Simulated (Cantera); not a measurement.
## Reactions in the system Ca-N-O

Source: NASA polynomial tables (part measured, part estimated), evaluated in Cantera. Values are per mole of reaction as written; species without (g) are pure solids or liquids, kept so even where they would boil at 1 bar.

CaO + N2(g) → N2O(g) + Ca(g)

```json
[
 {"T (K)": "1023", "ΔH° (kJ)": "886.4", "ΔS° (J/K)": "130.9", "ΔG° (kJ)": "752.4", "log10 K": "-38.42"},
 {"T (K)": "1048", "ΔH° (kJ)": "886.1", "ΔS° (J/K)": "130.7", "ΔG° (kJ)": "749.2", "log10 K": "-37.34"},
 {"T (K)": "1073", "ΔH° (kJ)": "885.8", "ΔS° (J/K)": "130.4", "ΔG° (kJ)": "745.9", "log10 K": "-36.31"},
 {"T (K)": "1098", "ΔH° (kJ)": "885.6", "ΔS° (J/K)": "130.2", "ΔG° (kJ)": "742.6", "log10 K": "-35.33"},
 {"T (K)": "1123", "ΔH° (kJ)": "885.3", "ΔS° (J/K)": "129.9", "ΔG° (kJ)": "739.4", "log10 K": "-34.39"},
 {"T (K)": "1148", "ΔH° (kJ)": "885.0", "ΔS° (J/K)": "129.7", "ΔG° (kJ)": "736.1", "log10 K": "-33.49"},
 {"T (K)": "1173", "ΔH° (kJ)": "884.8", "ΔS° (J/K)": "129.5", "ΔG° (kJ)": "732.9", "log10 K": "-32.64"}
]
```
